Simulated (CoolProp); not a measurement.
A single-stage vapour-compression cycle with the fluid: evaporating at 305.15 K (dew point), condensing at 371.15 K (bubble point), superheat 10 K, subcooling 0 K, compressor efficiency 0.6, no pressure losses. The same conditions are run with several fluids, on thermodynamics alone (safety and materials aside).

Computed with CoolProp (reference Helmholtz-energy equation of state of each fluid (ethanol: Schroeder 2014; chloromethane (R40): Thol 2014; n-perfluorobutane: Gao 2022; acetone: Lemmon 2006; trans-2-butene: Lemmon 2005; isohexane: Lemmon 2006)).

Question: Rank ethanol, chloromethane (R40), n-perfluorobutane, acetone, trans-2-butene, isohexane by cooling COP, highest first.

Answer: ethanol (2.32), acetone (2.26), chloromethane (R40) (1.99), isohexane (1.92), trans-2-butene (1.89), n-perfluorobutane (0.498)

| fluid | pressure ratio | discharge temperature (K) | refrigerating effect (kJ/kg) | volumetric capacity (kJ/m³) |
|---|---|---|---|---|
| ethanol | 17.9 | 496.9 | 743 | 154 |
| chloromethane (R40) | 4.44 | 466.3 | 257 | 3910 |
| n-perfluorobutane | 5.11 | 371.2 | 11.1 | 372 |
| acetone | 8.58 | 434.5 | 392 | 367 |
| trans-2-butene | 4.99 | 395.5 | 221 | 1480 |
| isohexane | 7.85 | 375.6 | 199 | 250 |

The compression ends wet for: n-perfluorobutane.
